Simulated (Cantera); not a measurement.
An adiabatic, constant-volume homogeneous reactor starts with 10.6 % C2H4, 18.7 % O2, 70.6 % N2, at 1775 K and 0.220 bar.

Detailed kinetics in Cantera: GRI-Mech 3.0 (53 species, 325 reactions). GRI-Mech 3.0 was tuned for natural gas; its chemistry of ethylene as a main component is partial and can be far from experiment. Above 3000 K some thermodynamic fits are extrapolated.

x: mole fraction; the columns are a selection and need not sum to one.

```csv
t (s),T (K),P (bar),x C2H4,x O2,x C2H2,x HO2,x CO2,x C2H6
2.00e-6,1775,0.220,0.106,0.187,4.24e-5,___,1.66e-11,<1e-12
5.97e-6,1774,0.220,0.106,0.187,0.000127,___,9.39e-10,<1e-12
1.78e-5,1773,0.220,0.106,0.187,0.000398,___,1.24e-7,1.21e-9
5.33e-5,3073,0.440,4.72e-5,0.0262,0.00750,___,0.0107,4.68e-8
0.000159,3153,0.462,<1e-12,0.00317,<1e-12,___,0.0234,<1e-12
0.000476,3012,0.445,<1e-12,0.00382,<1e-12,___,0.0225,<1e-12
0.00142,2965,0.439,<1e-12,0.00391,<1e-12,1.38e-6,0.0222,<1e-12
0.00424,2963,0.439,<1e-12,0.00390,<1e-12,1.37e-6,0.0221,<1e-12
0.0127,2963,0.439,<1e-12,0.00390,<1e-12,1.37e-6,0.0221,<1e-12
0.0379,2963,0.439,<1e-12,0.00390,<1e-12,1.37e-6,0.0221,<1e-12
0.113,2963,0.439,<1e-12,0.00390,<1e-12,1.37e-6,0.0221,<1e-12
0.338,2963,0.439,<1e-12,0.00390,<1e-12,1.37e-6,0.0221,<1e-12
1.01,2963,0.439,<1e-12,0.00390,<1e-12,1.37e-6,0.0221,<1e-12
3.01,2963,0.439,<1e-12,0.00390,<1e-12,1.37e-6,0.0221,<1e-12
9.00,2963,0.439,<1e-12,0.00390,<1e-12,1.37e-6,0.0221,<1e-12
```

Task: Complete the blanks.

Result: 
- 2.00e-6, x HO2: 6.62e-8
- 5.97e-6, x HO2: 9.75e-7
- 1.78e-5, x HO2: 3.82e-5
- 5.33e-5, x HO2: 2.24e-5
- 0.000159, x HO2: 2.08e-6
- 0.000476, x HO2: 1.57e-6
